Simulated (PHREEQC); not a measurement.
Part of a PHREEQC output (ion-association model, phreeqc.dat) (species under 1e-09 mol/kgw left out):

```
Initial solution 1.

-----------------------------Solution composition------------------------------

	Elements           Molality       Moles

	B                 1.300e-03   1.300e-03
	Cl                3.200e-03   3.200e-03
	Cu(2)             1.600e-03   1.600e-03
	F                 5.200e-03   5.200e-03

----------------------------Description of solution----------------------------

                                       pH  =   2.795      Charge balance
                                       pe  =   4.000
    Specific Conductance (µS/cm,   5°C)  = 591
                        Density (g/cm³)  =   1.00028
                               Volume (L)  =   1.00009
                        Activity of water  =   1.000
                 Ionic strength (mol/kgw)  =   6.483e-03
                       Mass of water (kg)  =   1.000e+00
                 Total alkalinity (eq/kg)  =  -5.200e-03
                       Temperature (°C)  =   5.00
                  Electrical balance (eq)  =   8.644e-15
 Percent error, 100*(Cat-|An|)/(Cat+|An|)  =   0.00
                               Iterations  =   9
                                  Total H  = 1.110178e+02
                                  Total O  = 5.550826e+01

----------------------------Distribution of species----------------------------

                                               Log       Log       Log    mole V
   Species          Molality    Activity  Molality  Activity     Gamma  cm³/mol

   H+              1.726e-03   1.603e-03    -2.763    -2.795    -0.032      0.00
   H2O             5.551e+01   9.998e-01     1.744    -0.000     0.000     18.02
B             1.300e-03
   H3BO3           6.304e-04   6.314e-04    -3.200    -3.200     0.001     37.15
   BF4-            5.486e-04   5.051e-04    -3.261    -3.297    -0.036     (0)
   BF3OH-          8.597e-05   7.916e-05    -4.066    -4.102    -0.036     (0)
   BF2(OH)2-       3.478e-05   3.202e-05    -4.459    -4.495    -0.036     (0)
   BF(OH)3-        2.072e-07   1.908e-07    -6.684    -6.719    -0.036     (0)
Cl            3.200e-03
   Cl-             3.197e-03   2.941e-03    -2.495    -2.532    -0.036     17.00
   CuCl+           3.462e-06   3.187e-06    -5.461    -5.497    -0.036      7.90
   CuCl2           3.985e-09   3.991e-09    -8.400    -8.399     0.001     -1.33
Cu(2)         1.600e-03
   Cu+2            1.579e-03   1.150e-03    -2.802    -2.939    -0.138    -26.48
   CuF+            1.774e-05   1.634e-05    -4.751    -4.787    -0.036     (0)
   CuCl+           3.462e-06   3.187e-06    -5.461    -5.497    -0.036      7.90
   CuOH+           7.796e-09   7.176e-09    -8.108    -8.144    -0.036     (0)
   CuCl2           3.985e-09   3.991e-09    -8.400    -8.399     0.001     -1.33
F             5.200e-03
   HF              1.616e-03   1.619e-03    -2.791    -2.791     0.001     11.23
   F-              1.033e-03   9.502e-04    -2.986    -3.022    -0.036     -1.89
   BF4-            5.486e-04   5.051e-04    -3.261    -3.297    -0.036     (0)
   BF3OH-          8.597e-05   7.916e-05    -4.066    -4.102    -0.036     (0)
   BF2(OH)2-       3.478e-05   3.202e-05    -4.459    -4.495    -0.036     (0)
   CuF+            1.774e-05   1.634e-05    -4.751    -4.787    -0.036     (0)
   HF2-            5.205e-06   4.793e-06    -5.284    -5.319    -0.036     20.62
   BF(OH)3-        2.072e-07   1.908e-07    -6.684    -6.719    -0.036     (0)

------------------------------Saturation indices-------------------------------

  Phase               SI** log IAP   log K(278 K,   1 atm)

  H2(g)           -13.61    -16.65   -3.03  H2
  H2O(g)           -2.06     -0.00    2.06  H2O
  O2(g)           -63.29    -66.00   -2.71  O2

**For a gas, SI = log10(fugacity). Fugacity = pressure * phi / 1 atm.
  For ideal gases, phi = 1.
```

Problem. What share of the B does its main species hold, and what mean charge does dissolved B carry?

Solution. H3BO3 holds 48 % of the B; over all its species the charge per B is -0.52.

This is a speciation only: nothing precipitates in the calculation. Constants without temperature data keep their 25 °C values here. Real BF4- forms and hydrolyses slowly; the run takes it at equilibrium. Rows of some solids may be left out of the saturation table. The pe isn't typed and stays at its default of 4, so the indices of metals, sulfur and redox gases mean little. The printed conductance leaves out ions that have no diffusion coefficient in the database. Solids whose constants lack an enthalpy keep their 25 °C log K in the table.
